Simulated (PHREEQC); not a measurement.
PHREEQC input (ion-association model, phreeqc.dat):

```
SOLUTION 1
  temp 87
  units mmol/kgw
  pH 7 charge
  Cl 1
  K 1
  S(6) 4.1
  Cu(2) 4.1
END
```

Output (species under 1e-08 mol/kgw left out):

```
Initial solution 1.

-----------------------------Solution composition------------------------------

	Elements           Molality       Moles

	Cl                1.000e-03   1.000e-03
	Cu(2)             4.100e-03   4.100e-03
	K                 1.000e-03   1.000e-03
	S(6)              4.100e-03   4.100e-03

----------------------------Description of solution----------------------------

                                       pH  =   4.473      Charge balance
                                       pe  =   4.000
    Specific Conductance (µS/cm,  87°C)  = 2276
                        Density (g/cm³)  =   0.96800
                               Volume (L)  =   1.03381
                        Activity of water  =   1.000
                 Ionic strength (mol/kgw)  =   1.325e-02
                       Mass of water (kg)  =   1.000e+00
                 Total alkalinity (eq/kg)  =  -6.476e-16
                       Temperature (°C)  =  87.00
                  Electrical balance (eq)  =  -3.915e-15
 Percent error, 100*(Cat-|An|)/(Cat+|An|)  =  -0.00
                               Iterations  =   7
                                  Total H  = 1.110126e+02
                                  Total O  = 5.552269e+01

----------------------------Distribution of species----------------------------

                                               Log       Log       Log    mole V
   Species          Molality    Activity  Molality  Activity     Gamma  cm³/mol

   H+              3.772e-05   3.366e-05    -4.423    -4.473    -0.049      0.00
   OH-             1.185e-08   1.034e-08    -7.926    -7.985    -0.059     -4.87
   H2O             5.551e+01   9.998e-01     1.744    -0.000     0.000     18.63
Cl            1.000e-03
   Cl-             9.429e-04   8.244e-04    -3.026    -3.084    -0.058     17.14
   CuCl+           5.706e-05   4.995e-05    -4.244    -4.302    -0.058     -7.70
   CuCl2           3.840e-08   3.852e-08    -7.416    -7.414     0.001     69.07
Cu(2)         4.100e-03
   Cu+2            3.003e-03   1.823e-03    -2.522    -2.739    -0.217    -28.30
   CuSO4           9.683e-04   9.712e-04    -3.014    -3.013     0.001     17.18
   CuCl+           5.706e-05   4.995e-05    -4.244    -4.302    -0.058     -7.70
   Cu2(OH)2+2      3.566e-05   2.097e-05    -4.448    -4.678    -0.231     (0)
   CuOH+           6.188e-07   5.416e-07    -6.208    -6.266    -0.058     (0)
   CuCl2           3.840e-08   3.852e-08    -7.416    -7.414     0.001     69.07
   Cu(OH)2         3.351e-08   3.362e-08    -7.475    -7.473     0.001     (0)
K             1.000e-03
   K+              9.697e-04   8.473e-04    -3.013    -3.072    -0.059     10.09
   KSO4-           3.030e-05   2.668e-05    -4.519    -4.574    -0.055     33.80
S(6)          4.100e-03
   SO4-2           3.067e-03   1.830e-03    -2.513    -2.738    -0.224     14.89
   CuSO4           9.683e-04   9.712e-04    -3.014    -3.013     0.001     17.18
   HSO4-           3.431e-05   3.004e-05    -4.465    -4.522    -0.058     41.27
   KSO4-           3.030e-05   2.668e-05    -4.519    -4.574    -0.055     33.80

------------------------------Saturation indices-------------------------------

  Phase               SI** log IAP   log K(360 K,   1 atm)

  H2(g)           -17.20    -20.32   -3.12  H2
  H2O(g)           -0.21     -0.00    0.21  H2O
  O2(g)           -32.07    -35.18   -3.11  O2
  Sylvite          -7.31     -6.16    1.16  KCl

**For a gas, SI = log10(fugacity). Fugacity = pressure * phi / 1 atm.
  For ideal gases, phi = 1.
```

Precipitation was switched off in this run. Constants without temperature data keep their 25 °C values here. Rows of some solids may be left out of the saturation table. The pe isn't typed and stays at its default of 4, so the indices of metals, sulfur and redox gases mean little. Solids whose constants lack an enthalpy keep their 25 °C log K in the table.
